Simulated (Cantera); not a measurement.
Input (Python, Cantera) and output of one run.

```python
import numpy as np
import cantera as ct

gas_names = """
    CO2 O2
""".split()
cond_names = """
    Cu2O(s) Cu2O(L) CuO(s) C(gr) Cu(cr) Cu(L)
""".split()


# ... load() reads the species with a 1 bar reference pressure and builds the phases ...
species = {s.name: s for s in load("nasa_gas.yaml", gas_names) + load("nasa_condensed.yaml", cond_names)}
# Each term lists the table entries of one substance; the one whose range holds T is used.
reactions = {
    'CO2(g) + 2 Cu2O = 4 CuO + C':
        [(-1, ['CO2']), (-2, ['Cu2O(s)', 'Cu2O(L)']), (4, ['CuO(s)']), (1, ['C(gr)'])],
    '4 CuO = 2 Cu2O + O2(g)':
        [(-4, ['CuO(s)']), (2, ['Cu2O(s)', 'Cu2O(L)']), (1, ['O2'])],
    '4 Cu + CO2(g) = 2 Cu2O + C':
        [(-4, ['Cu(cr)', 'Cu(L)']), (-1, ['CO2']), (2, ['Cu2O(s)', 'Cu2O(L)']), (1, ['C(gr)'])],
}


def pick(names, T):
    return next(species[n] for n in names if species[n].thermo.min_temp <= T <= species[n].thermo.max_temp)


results = []
for label, terms in reactions.items():
    print(label)
    print("     T/K   dH/kJ  dS/(J/K)   dG/kJ   log10 K")
    for T in [300, 825, 925, 1025, 1125, 1225, 1325]:
        used = [(nu, pick(names, T)) for nu, names in terms]
        dH = sum(nu * s.thermo.h(T) for nu, s in used) / 1e6
        dS = sum(nu * s.thermo.s(T) for nu, s in used) / 1e3
        dG = dH - T * dS / 1e3
        logK = -dG * 1e6 / (ct.gas_constant * T * np.log(10))
        results.append((label, T, dH, dS, dG, logK, [s.name for _, s in used]))
        print(f"{T:8g} {dH:8.1f} {dS:8.1f} {dG:8.1f} {logK:8.2f}")
```

It prints:

```
CO2(g) + 2 Cu2O = 4 CuO + C
     T/K   dH/kJ  dS/(J/K)   dG/kJ   log10 K
     300    110.7   -222.3    177.4   -30.88
     825    123.6   -198.3    287.2   -18.18
     925    126.2   -195.3    306.8   -17.33
    1025    128.8   -192.6    326.2   -16.62
    1125    131.3   -190.3    345.4   -16.03
    1225    133.6   -188.3    364.3   -15.53
    1325    135.6   -186.7    383.0   -15.10
4 CuO = 2 Cu2O + O2(g)
     T/K   dH/kJ  dS/(J/K)   dG/kJ   log10 K
     300    282.8    219.4    217.0   -37.78
     825    270.7    196.6    108.5    -6.87
     925    268.2    193.8     88.9    -5.02
    1025    265.9    191.4     69.7    -3.55
    1125    263.6    189.3     50.6    -2.35
    1225    261.5    187.5     31.8    -1.36
    1325    259.7    186.1     13.1    -0.52
4 Cu + CO2(g) = 2 Cu2O + C
     T/K   dH/kJ  dS/(J/K)   dG/kJ   log10 K
     300     52.1   -155.9     98.9   -17.21
     825     56.7   -148.4    179.1   -11.34
     925     58.1   -146.7    193.8   -10.95
    1025     59.6   -145.2    208.4   -10.62
    1125     61.1   -143.8    222.9   -10.35
    1225     62.8   -142.4    237.2   -10.11
    1325     64.4   -141.1    251.4    -9.91
```

Cantera with NASA thermochemical tables; ideal gases at 1 bar, condensed phases pure. Condensed species are held in their standard states even where they would react or evaporate.
